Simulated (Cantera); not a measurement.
A freely propagating, adiabatic, planar premixed flame of C₂H₆ : O₂ : N₂ = 1 : 4.79 : 18 (molar parts), unburnt at 348 K and 910000 Pa; mixture-averaged transport, grid criteria slope 0.08 and curve 0.16, no radiation.

Model: GRI-Mech 3.0 (53 species, 325 reactions), integrated in Cantera. Burning velocities carry a grid error of a few per cent, more on coarse grids.

**Question.** Predict: laminar burning velocity; thermal thickness; peak x(CH₂CO); peak x(C₂H₄); peak x(HCO).

**Answer.** 
```json
{
 "laminar_burning_velocity": "15.9 cm/s",
 "thermal_thickness": "0.0981 mm",
 "peak x(CH₂CO)": "0.00103",
 "peak x(C₂H₄)": "0.00458",
 "peak x(HCO)": "7.91e-6"
}
```
